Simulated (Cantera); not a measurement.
An isothermal, constant-pressure homogeneous reactor starts with C2H6 : O2 : N2 = 0.023 : 0.0093 : 1 (molar parts), equivalence ratio 8.7, at 1525 K and 1.90 bar. Integrator tolerance rtol = 1e-08.

Model: GRI-Mech 3.0 (53 species, 325 reactions), integrated in Cantera. GRI-Mech 3.0 stops at C3 and has no aromatics, soot or wall deposition, so with more carbon than oxygen in the feed, carbon stays in small species such as C2H2 where larger ones or solid carbon would form.

**Question.** What does this change do: pressure from 1.90 bar to 11.0 bar?

**Answer.** 
| quantity | before | after |
|---|---|---|
| x(C2H6) at 5.00 s | 3.52e-7 (gas-phase equilibrium 2.65e-8) | 2.95e-6 (gas-phase equilibrium 6.41e-7) |
| x(O2) at 5.00 s | <1e-12 (gas-phase equilibrium <1e-12) | <1e-12 (gas-phase equilibrium <1e-12) |
| x(H) at 5.00 s | 3.48e-6 (gas-phase equilibrium 3.86e-6) | 1.38e-6 (gas-phase equilibrium 1.55e-6) |
| x(H2) at 5.00 s | 0.0401 (gas-phase equilibrium 0.0499) | 0.0369 (gas-phase equilibrium 0.0466) |
| x(C2H4) at 5.00 s | 0.000238 (gas-phase equilibrium 3.90e-5) | 0.000981 (gas-phase equilibrium 0.000175) |

**Question.** What does this change do: temperature 1525 to 1448 K?

**Answer.** 
```
quantity                                             before                                     after
-----------------  ----------------------------------------  ----------------------------------------
x(C2H6) at 5.00 s   3.52e-7 (gas-phase equilibrium 2.65e-8)   9.12e-7 (gas-phase equilibrium 1.05e-7)
x(O2) at 5.00 s       <1e-12 (gas-phase equilibrium <1e-12)     <1e-12 (gas-phase equilibrium <1e-12)
x(H) at 5.00 s      3.48e-6 (gas-phase equilibrium 3.86e-6)   1.24e-6 (gas-phase equilibrium 1.49e-6)
x(H2) at 5.00 s       0.0401 (gas-phase equilibrium 0.0499)     0.0362 (gas-phase equilibrium 0.0488)
x(C2H4) at 5.00 s  0.000238 (gas-phase equilibrium 3.90e-5)  0.000448 (gas-phase equilibrium 8.68e-5)
```
